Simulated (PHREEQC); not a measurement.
Predominance of As at 40 °C: total As 0.0004 mol/kgw, in an inert sodium salt; pH is set by adding NaOH or an inert acid, and the ionic strength runs from 0.011 to 0.46 mol/kgw over the map. No CO2 enters from the air. The second axis is pe, inside the stability field of water, with full redox equilibrium. The run lets Arsenolite, As_native precipitate or redissolve, and no other solid.  Each point names the form that holds most of the As.

The numbers come from PHREEQC with the ion-association model, wateq4f.dat.

Which form predominates at each of these points? (1) pH 4, pe 12.5 (Eh 0.78 V); (2) pH 1, pe 3.5 (Eh 0.22 V); (3) pH 1, pe 12.5 (Eh 0.78 V); (4) pH 13, pe 5 (Eh 0.31 V); (5) pH 4, pe 2 (Eh 0.12 V).

(1) H2AsO4-; (2) H3AsO3 (aq); (3) H3AsO4 (aq); (4) AsO4-3; (5) H3AsO3 (aq).

Phases and species missing from the database can't appear, and slow reactions may keep a real system off this map. At this temperature some constants are extrapolated from 25 °C, and those without enthalpy data are left unchanged.
